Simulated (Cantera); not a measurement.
A perfectly stirred reactor is fed with C₂H₆ : O₂ : N₂ = 1 : 6.48 : 24.4 (molar parts), equivalence ratio 0.54, at 1.00 bar; it is adiabatic with a 600 K inlet, and is followed from long to short residence time, starting on the burning branch (τ in s: 0.14, 0.06, 0.026, 0.011, 0.0047, 0.002, 0.00087, 0.00037, 0.00016, 6.9e-05, 2.9e-05).

Model: GRI-Mech 3.0 (53 species, 325 reactions), integrated in Cantera.

Q: What does this change do: inlet temperature 600 to 350 K?

A: 
| quantity | before | after |
|---|---|---|
| blow-out, bracketed by the residence times tried | burning at 0.160 ms, out at 69.0 µs | burning at 0.870 ms, out at 0.370 ms |
| x(C₂H₆) at τ = 0.140 s | 8.07e-7 | 1.88e-6 |
| x(O₂) at τ = 0.140 s | 0.0918 | 0.0920 |
| x(C₂H₄) at τ = 0.140 s | 2.41e-6 | 5.48e-6 |
| x(CO) at τ = 0.140 s | 0.000333 | 0.000311 |
| x(OH) at τ = 0.140 s | 0.00123 | 0.000725 |
| x(C₂H₆) at τ = 2.00 ms | 1.53e-5 | 3.45e-5 |
| x(O₂) at τ = 2.00 ms | 0.0928 | 0.0941 |
| x(C₂H₄) at τ = 2.00 ms | 1.75e-5 | 3.26e-5 |
| x(CO) at τ = 2.00 ms | 0.00452 | 0.00541 |
| x(OH) at τ = 2.00 ms | 0.00356 | 0.00200 |
